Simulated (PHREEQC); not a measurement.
PHREEQC input (ion-association model, phreeqc.dat):

```
SOLUTION 1
  temp 25
  units mol/kgw
  pH 7 charge
  C(4) 0.1
  Na 0.2
  B 0.00013
END
```

Output (species under 1e-10 mol/kgw left out):

```
Initial solution 1.

-----------------------------Solution composition------------------------------

	Elements           Molality       Moles

	B                 1.300e-04   1.300e-04
	C(4)              1.000e-01   1.000e-01
	Na                2.000e-01   2.000e-01

----------------------------Description of solution----------------------------

                                       pH  =  11.250      Charge balance
                                       pe  =   4.000
    Specific Conductance (µS/cm,  25°C)  = 11916
                        Density (g/cm³)  =   1.00792
                               Volume (L)  =   1.00271
                        Activity of water  =   0.996
                 Ionic strength (mol/kgw)  =   2.059e-01
                       Mass of water (kg)  =   1.000e+00
                 Total alkalinity (eq/kg)  =   2.000e-01
                       Total CO2 (mol/kg)  =   1.000e-01
                       Temperature (°C)  =  25.00
                  Electrical balance (eq)  =   4.677e-13
 Percent error, 100*(Cat-|An|)/(Cat+|An|)  =   0.00
                               Iterations  =   9
                                  Total H  = 1.110179e+02
                                  Total O  = 5.580915e+01

----------------------------Distribution of species----------------------------

                                               Log       Log       Log    mole V
   Species          Molality    Activity  Molality  Activity     Gamma  cm³/mol

   OH-             2.544e-03   1.792e-03    -2.594    -2.747    -0.152     -3.49
   H2O             5.551e+01   9.956e-01     1.744    -0.002     0.000     18.07
B             1.300e-04
   H2BO3-          1.291e-04   9.622e-05    -3.889    -4.017    -0.128     (0)
   H3BO3           8.966e-07   9.401e-07    -6.047    -6.027     0.021     39.23
C(4)          1.000e-01
   CO3-2           5.169e-02   1.587e-02    -1.287    -1.800    -0.513     -3.58
   NaCO3-          4.564e-02   3.401e-02    -1.341    -1.468    -0.128      0.33
   HCO3-           2.556e-03   1.902e-03    -2.593    -2.721    -0.128     25.55
   NaHCO3          1.174e-04   1.231e-04    -3.930    -3.910     0.021      1.80
   CO2             2.303e-08   2.415e-08    -7.638    -7.617     0.021     34.43
Na            2.000e-01
   Na+             1.542e-01   1.151e-01    -0.812    -0.939    -0.127     -0.92
   NaCO3-          4.564e-02   3.401e-02    -1.341    -1.468    -0.128      0.33
   NaHCO3          1.174e-04   1.231e-04    -3.930    -3.910     0.021      1.80

------------------------------Saturation indices-------------------------------

  Phase               SI** log IAP   log K(298 K,   1 atm)

  CO2(g)           -6.15     -7.62   -1.47  CO2
  H2(g)           -30.55    -33.65   -3.10  H2
  H2O(g)           -1.50     -0.00    1.50  H2O
  O2(g)           -22.19    -25.08   -2.89  O2

**For a gas, SI = log10(fugacity). Fugacity = pressure * phi / 1 atm.
  For ideal gases, phi = 1.
```

No solid was allowed to form. Complexes and solids missing from the database can't appear. Rows of some solids may be left out of the saturation table. The pe isn't typed and stays at its default of 4, so the indices of metals, sulfur and redox gases mean little.
